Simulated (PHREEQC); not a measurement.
Part of a PHREEQC output (ion-association model, phreeqc.dat) (species under 1e-09 mol/kgw left out):

```
Initial solution 1.

-----------------------------Solution composition------------------------------

	Elements           Molality       Moles

	Na                7.290e-02   7.290e-02
	P                 7.290e-02   7.290e-02
	S(6)              4.600e-03   4.600e-03

----------------------------Description of solution----------------------------

                                       pH  =   2.887      Charge balance
                                       pe  =   4.000
    Specific Conductance (µS/cm,   3°C)  = 3202
                        Density (g/cm³)  =   1.00673
                               Volume (L)  =   1.00245
                        Activity of water  =   0.997
                 Ionic strength (mol/kgw)  =   7.787e-02
                       Mass of water (kg)  =   1.000e+00
                 Total alkalinity (eq/kg)  =  -9.200e-03
                       Temperature (°C)  =   3.20
                  Electrical balance (eq)  =   4.593e-13
 Percent error, 100*(Cat-|An|)/(Cat+|An|)  =   0.00
                               Iterations  =  11
                                  Total H  = 1.111674e+02
                                  Total O  = 5.581622e+01

----------------------------Distribution of species----------------------------

                                               Log       Log       Log    mole V
   Species          Molality    Activity  Molality  Activity     Gamma  cm³/mol

   H+              1.544e-03   1.297e-03    -2.811    -2.887    -0.076      0.00
   H2O             5.551e+01   9.974e-01     1.744    -0.001     0.000     18.02
Na            7.290e-02
   Na+             7.239e-02   5.830e-02    -1.140    -1.234    -0.094     -2.76
   NaSO4-          5.075e-04   4.103e-04    -3.295    -3.387    -0.092     15.87
   NaHPO4-         3.119e-07   2.521e-07    -6.506    -6.598    -0.092     38.02
P             7.290e-02
   H2PO4-          6.540e-02   5.287e-02    -1.184    -1.277    -0.092     33.89
   H3PO4           7.494e-03   7.630e-03    -2.125    -2.117     0.008     45.70
   HPO4-2          5.303e-06   2.218e-06    -5.275    -5.654    -0.379      7.75
   NaHPO4-         3.119e-07   2.521e-07    -6.506    -6.598    -0.092     38.02
S(6)          4.600e-03
   SO4-2           3.925e-03   1.630e-03    -2.406    -2.788    -0.382     10.43
   NaSO4-          5.075e-04   4.103e-04    -3.295    -3.387    -0.092     15.87
   HSO4-           1.670e-04   1.339e-04    -3.777    -3.873    -0.096     38.10

------------------------------Saturation indices-------------------------------

  Phase               SI** log IAP   log K(276 K,   1 atm)

  H2(g)           -13.80    -16.82   -3.03  H2
  H2O(g)           -2.11     -0.00    2.11  H2O
  O2(g)           -63.63    -66.33   -2.70  O2

**For a gas, SI = log10(fugacity). Fugacity = pressure * phi / 1 atm.
  For ideal gases, phi = 1.
```

What share of the S does its main species hold, and what mean charge does dissolved S carry?

SO4-2 holds 85 % of the S; over all its species the charge per S is -1.85.

Precipitation was switched off in this run. Away from 25 °C the constants follow the database's enthalpies or fits; those with neither stay at their 25 °C values. Rows of some solids may be left out of the saturation table. The pe isn't typed and stays at its default of 4, so the indices of metals, sulfur and redox gases mean little. Solids whose constants lack an enthalpy keep their 25 °C log K in the table.
